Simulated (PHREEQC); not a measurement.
Dissolve 0.0073 mol (NH4)2HPO4, 0.18 mol NaOH and 0.13 mol KCl per kg of water at 25 °C. Closed to the air; pH follows from the charge balance.

All values are PHREEQC results (ion-association model, phreeqc.dat), not measurements.

### Question
Give the saturation index SI = log(IAP/K) of Sylvite (KCl), Halite (NaCl), before anything precipitates. Which could form?

### Answer
Sylvite -3.01; Halite -3.51. All of them are undersaturated. (pH 13.02.)
